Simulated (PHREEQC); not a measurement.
PHREEQC input (ion-association model, phreeqc.dat):

```
SOLUTION 1
  temp 90
  units mol/kgw
  pH 7 charge
  N(5) 0.016
  Cl 0.084
  Na 0.044
  K 0.04
END
```

Output (species under 1e-08 mol/kgw left out):

```
Initial solution 1.

-----------------------------Solution composition------------------------------

	Elements           Molality       Moles

	Cl                8.400e-02   8.400e-02
	K                 4.000e-02   4.000e-02
	N(5)              1.600e-02   1.600e-02
	Na                4.400e-02   4.400e-02

----------------------------Description of solution----------------------------

                                       pH  =   1.890      Charge balance
                                       pe  =   4.000
    Specific Conductance (µS/cm,  90°C)  = 42121
                        Density (g/cm³)  =   0.96938
                               Volume (L)  =   1.03836
                        Activity of water  =   0.997
                 Ionic strength (mol/kgw)  =   1.000e-01
                       Mass of water (kg)  =   1.000e+00
                 Total alkalinity (eq/kg)  =  -1.600e-02
                       Temperature (°C)  =  90.00
                  Electrical balance (eq)  =   1.161e-12
 Percent error, 100*(Cat-|An|)/(Cat+|An|)  =   0.00
                               Iterations  =   9
                                  Total H  = 1.110284e+02
                                  Total O  = 5.555422e+01

----------------------------Distribution of species----------------------------

                                               Log       Log       Log    mole V
   Species          Molality    Activity  Molality  Activity     Gamma  cm³/mol

   H+              1.600e-02   1.289e-02    -1.796    -1.890    -0.094      0.00
   H2O             5.551e+01   9.966e-01     1.744    -0.001     0.000     18.66
Cl            8.400e-02
   Cl-             8.400e-02   6.207e-02    -1.076    -1.207    -0.131     17.32
K             4.000e-02
   K+              4.000e-02   2.945e-02    -1.398    -1.531    -0.133     10.37
N(5)          1.600e-02
   NO3-            1.600e-02   1.159e-02    -1.796    -1.936    -0.140     32.71
Na            4.400e-02
   Na+             4.400e-02   3.335e-02    -1.357    -1.477    -0.120      0.60

------------------------------Saturation indices-------------------------------

  Phase               SI** log IAP   log K(363 K,   1 atm)

  H2(g)           -12.04    -15.16   -3.12  H2
  H2O(g)           -0.17     -0.00    0.16  H2O
  Halite           -4.30     -2.68    1.61  NaCl
  O2(g)           -41.73    -44.84   -3.11  O2
  Sylvite          -3.90     -2.74    1.17  KCl

**For a gas, SI = log10(fugacity). Fugacity = pressure * phi / 1 atm.
  For ideal gases, phi = 1.
```

No solid was allowed to form. Constants without temperature data keep their 25 °C values here. Rows of some solids may be left out of the saturation table. The pe isn't typed and stays at its default of 4, so the indices of metals, sulfur and redox gases mean little. Solids whose constants lack an enthalpy keep their 25 °C log K in the table.
